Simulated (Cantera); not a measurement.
## Metals in furnace atmospheres: Ti + H₂O + N₂

Feed: 1 mol Ti, 0.057 mol H₂O, 110 mol N₂, at 1275 K.

These are equilibrium values from Cantera (NASA tables, ideal gas, pure condensed phases), not measurements of a reactor. Candidate condensed phases: H₂O, Ti, TiN, TiO, TiO₂, Ti₂O₃, Ti₃O₅, Ti₄O₇; 27 gas species. Mutual solubility and eutectic melting of coexisting phases are not modelled. TiN: taken at fixed stoichiometry. Condensed phases not in the tables: Magnéli phases beyond Ti₄O₇. Equilibrium is a limit: real reactors are often held back by kinetics, nucleation or transport.

```tsv
P (Pa)	x N₂	x H₂	x H	x H₂O	x NH₃	n TiN(s)	n Ti₃O₅(s)	n Ti₄O₇(s)	n TiO₂(rutile)
10	0.999	0.000519	1.68e-6	3.79e-8	<1e-12	0.966	0.0114	0	0
120	0.999	0.000520	4.85e-7	8.00e-8	1.95e-12	0.966	0.0114	0	0
1600	0.999	0.000520	1.33e-7	1.74e-7	2.60e-11	0.966	0.0114	0	0
19000	0.999	0.000520	3.86e-8	3.58e-7	3.09e-10	0.967	0	0.00814	0
240000	0.999	0.000519	1.08e-8	7.38e-7	3.90e-9	0.967	0	0.00813	0
3000000	0.999	0.000519	3.07e-9	1.48e-6	4.87e-8	0.972	0	0	0.0284
```
x: gas mole fraction; n: condensed amount in mol.

From 0.0750 Torr to 12.0 Torr the condensed part is TiN(s) + Ti₃O₅(s). From 143 Torr to 1800 Torr the condensed part is TiN(s) + Ti₄O₇(s). At 22500 Torr the condensed part is TiN(s) + TiO₂(rutile).
